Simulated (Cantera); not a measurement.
A closed system holds: 1 mol acetone, 0.0072 mol O₂, 41 mol N₂, equilibrated at 0.188 Torr.

Cantera equilibrium calculation (NASA polynomials, part measured and part estimated; ideal gas, pure solids and liquids). Candidate condensed phases: C, C₆H₆, C₇H₈, C₈H₁₈, H₂O; 136 gas species. The feed counts by its element totals alone. The numbers say what is thermodynamically allowed, not how fast it happens. All values below are at 1875 °C.

Base state: N₂ 0.885, H 0.0507, H₂ 0.0370, CO 0.0220, HCN 0.00459, HNC 0.000335, CN 0.000203, C₂H₂ (acetylene) 7.09e-5 (mole fractions); condensed: C(graphite).

Q: What changes in the equilibrium state with this change: N₂ from 41 to 9.4 mol?

A: 
```tsv
species	before	after
N₂	0.885	0.660
H₂	0.0370	0.155
H	0.0507	0.104
CO	0.0220	0.0717
C₂H₂ (acetylene)	7.09e-5	0.000298
HCN	0.00459	0.00812
HNC	0.000335	0.000592
CN	0.000203	0.000175
C(graphite), mol	1.74	1.85
```

Q: What changes in the equilibrium state with this change: acetone replaced by toluene?

A: 
| species | before | after |
|---|---|---|
| N₂ | 0.885 | 0.880 |
| H | 0.0507 | 0.0606 |
| H₂ | 0.0370 | 0.0528 |
| CO | 0.0220 | 0.000310 |
| C₂H₂ (acetylene) | 7.09e-5 | 0.000101 |
| HCN | 0.00459 | 0.00547 |
| HNC | 0.000335 | 0.000399 |
| C(graphite), mol | 1.74 | 6.69 |
